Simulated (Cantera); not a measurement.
What does this Cantera script print?

```python
import numpy as np
import cantera as ct

gas_names = """
    H HNO HNO2 HNO3 HO2 H2 H2O H2O2 N NH NH2 NH3 NH2OH NO NO2 NO3 N2 N2H2 N2H4 N2O O OH O2 O3 Si SiH
    SiH2 SiH3 SiH4 SiN SiO SiO2 Si2 Si2N Si3
""".split()
cond_names = """
    H2O(s) H2O(L) Si(cr) Si(L) SiO2(Lqz) SiO2(hqz) SiO2(L) Si2N2O(s) Si3N4(a)
""".split()


# ... load() reads the species with a 1 bar reference pressure and builds the phases ...
atoms = {
    'Si': {'Si': 1},
    'O2': {'O': 2},
    'H2': {'H': 2},
    'N2O': {'N': 2, 'O': 1},
}
top_T = {'Si2N2O(s)': 2100, 'Si3N4(a)': 2400}  # K; cautious upper limits of use, not melting points


# ... equilibrate(T, P, feed) seeds the gas with the atoms and calls Mixture.equilibrate('TP', solver="vcs", rtol=1e-11, max_steps=5000) ...
results = []
P = 101325  # Pa
for T in [900, 1000, 1100, 1200, 1300, 1400, 1500, 1600, 1700, 1800, 1900, 2000, 2100, 2200]:
    for m in [0.0036, 0.0077, 0.016, 0.034, 0.073, 0.15, 0.32]:
        feed = {'Si': 1, 'O2': m, 'H2': 3.8, 'N2O': 0.31}  # mol
        mix = equilibrate(T, P, feed)
        results.append((T, P, feed, dict(zip(mix.species_names, mix.species_moles))))

for T, P, feed, n in results:
    print(f"{T:7g} {feed['O2']:10.4g}  " + (" + ".join(c for c in cond_names if n.get(c, 0) > 1e-12) or "gas only"))
```

Result:

```
    900     0.0036  Si(cr) + SiO2(hqz) + Si2N2O(s)
    900     0.0077  Si(cr) + SiO2(hqz) + Si2N2O(s)
    900      0.016  Si(cr) + SiO2(hqz) + Si2N2O(s)
    900      0.034  Si(cr) + SiO2(hqz) + Si2N2O(s)
    900      0.073  Si(cr) + SiO2(hqz) + Si2N2O(s)
    900       0.15  Si(cr) + SiO2(hqz) + Si2N2O(s)
    900       0.32  Si(cr) + SiO2(hqz) + Si2N2O(s)
   1000     0.0036  Si(cr) + SiO2(hqz) + Si2N2O(s)
   1000     0.0077  Si(cr) + SiO2(hqz) + Si2N2O(s)
   1000      0.016  Si(cr) + SiO2(hqz) + Si2N2O(s)
   1000      0.034  Si(cr) + SiO2(hqz) + Si2N2O(s)
   1000      0.073  Si(cr) + SiO2(hqz) + Si2N2O(s)
   1000       0.15  Si(cr) + SiO2(hqz) + Si2N2O(s)
   1000       0.32  Si(cr) + SiO2(hqz) + Si2N2O(s)
   1100     0.0036  Si(cr) + SiO2(hqz) + Si2N2O(s)
   1100     0.0077  Si(cr) + SiO2(hqz) + Si2N2O(s)
   1100      0.016  Si(cr) + SiO2(hqz) + Si2N2O(s)
   1100      0.034  Si(cr) + SiO2(hqz) + Si2N2O(s)
   1100      0.073  Si(cr) + SiO2(hqz) + Si2N2O(s)
   1100       0.15  Si(cr) + SiO2(hqz) + Si2N2O(s)
   1100       0.32  Si(cr) + SiO2(hqz) + Si2N2O(s)
   1200     0.0036  Si(cr) + SiO2(hqz) + Si2N2O(s)
   1200     0.0077  Si(cr) + SiO2(hqz) + Si2N2O(s)
   1200      0.016  Si(cr) + SiO2(hqz) + Si2N2O(s)
   1200      0.034  Si(cr) + SiO2(hqz) + Si2N2O(s)
   1200      0.073  Si(cr) + SiO2(hqz) + Si2N2O(s)
   1200       0.15  Si(cr) + SiO2(hqz) + Si2N2O(s)
   1200       0.32  Si(cr) + SiO2(hqz) + Si2N2O(s)
   1300     0.0036  Si(cr) + SiO2(hqz) + Si2N2O(s)
   1300     0.0077  Si(cr) + SiO2(hqz) + Si2N2O(s)
   1300      0.016  Si(cr) + SiO2(hqz) + Si2N2O(s)
   1300      0.034  Si(cr) + SiO2(hqz) + Si2N2O(s)
   1300      0.073  Si(cr) + SiO2(hqz) + Si2N2O(s)
   1300       0.15  Si(cr) + SiO2(hqz) + Si2N2O(s)
   1300       0.32  Si(cr) + SiO2(hqz) + Si2N2O(s)
   1400     0.0036  Si(cr) + SiO2(hqz) + Si2N2O(s)
   1400     0.0077  Si(cr) + SiO2(hqz) + Si2N2O(s)
   1400      0.016  Si(cr) + SiO2(hqz) + Si2N2O(s)
   1400      0.034  Si(cr) + SiO2(hqz) + Si2N2O(s)
   1400      0.073  Si(cr) + SiO2(hqz) + Si2N2O(s)
   1400       0.15  Si(cr) + SiO2(hqz) + Si2N2O(s)
   1400       0.32  Si(cr) + SiO2(hqz) + Si2N2O(s)
   1500     0.0036  Si(cr) + SiO2(hqz) + Si2N2O(s)
   1500     0.0077  Si(cr) + SiO2(hqz) + Si2N2O(s)
   1500      0.016  Si(cr) + SiO2(hqz) + Si2N2O(s)
   1500      0.034  Si(cr) + SiO2(hqz) + Si2N2O(s)
   1500      0.073  Si(cr) + SiO2(hqz) + Si2N2O(s)
   1500       0.15  Si(cr) + SiO2(hqz) + Si2N2O(s)
   1500       0.32  Si(cr) + SiO2(hqz) + Si2N2O(s)
   1600     0.0036  Si(cr) + Si2N2O(s)
   1600     0.0077  Si(cr) + SiO2(hqz) + Si2N2O(s)
   1600      0.016  Si(cr) + SiO2(hqz) + Si2N2O(s)
   1600      0.034  Si(cr) + SiO2(hqz) + Si2N2O(s)
   1600      0.073  Si(cr) + SiO2(hqz) + Si2N2O(s)
   1600       0.15  Si(cr) + SiO2(hqz) + Si2N2O(s)
   1600       0.32  Si(cr) + SiO2(hqz) + Si2N2O(s)
   1700     0.0036  Si(L) + Si2N2O(s)
   1700     0.0077  Si(L) + Si2N2O(s)
   1700      0.016  Si(L) + Si2N2O(s)
   1700      0.034  Si(L) + SiO2(L) + Si2N2O(s)
   1700      0.073  Si(L) + SiO2(L) + Si2N2O(s)
   1700       0.15  Si(L) + SiO2(L) + Si2N2O(s)
   1700       0.32  Si(L) + SiO2(L) + Si2N2O(s)
   1800     0.0036  Si(L) + Si2N2O(s)
   1800     0.0077  Si(L) + Si2N2O(s)
   1800      0.016  Si(L) + Si2N2O(s)
   1800      0.034  Si(L) + Si2N2O(s)
   1800      0.073  Si(L) + Si2N2O(s)
   1800       0.15  Si(L) + SiO2(L) + Si2N2O(s)
   1800       0.32  SiO2(L) + Si2N2O(s)
   1900     0.0036  Si(L) + Si2N2O(s)
   1900     0.0077  Si(L) + Si2N2O(s)
   1900      0.016  Si(L) + Si2N2O(s)
   1900      0.034  Si(L) + Si2N2O(s)
   1900      0.073  Si(L) + Si2N2O(s)
   1900       0.15  Si(L) + Si2N2O(s)
   1900       0.32  SiO2(L) + Si2N2O(s)
   2000     0.0036  Si(L) + Si2N2O(s)
   2000     0.0077  Si(L) + Si2N2O(s)
   2000      0.016  Si(L) + Si2N2O(s)
   2000      0.034  Si(L) + Si2N2O(s)
   2000      0.073  Si(L) + Si2N2O(s)
   2000       0.15  Si(L) + Si2N2O(s)
   2000       0.32  SiO2(L) + Si2N2O(s)
   2100     0.0036  Si(L)
   2100     0.0077  Si(L)
   2100      0.016  Si(L)
   2100      0.034  Si(L)
   2100      0.073  Si(L)
   2100       0.15  Si(L)
   2100       0.32  Si(L) + Si2N2O(s)
   2200     0.0036  Si(L)
   2200     0.0077  Si(L)
   2200      0.016  Si(L)
   2200      0.034  Si(L)
   2200      0.073  Si(L)
   2200       0.15  Si(L)
   2200       0.32  Si(L)
```

These are equilibrium values from Cantera (NASA tables, ideal gas, pure condensed phases), not measurements of a reactor. Each liquid is taken as pure. Mutual solubility and eutectic melting of coexisting phases are not modelled. The tables hold silica as quartz up to 1696 K and as liquid above; real silica turns to tridymite and cristobalite and melts near 1996 K.
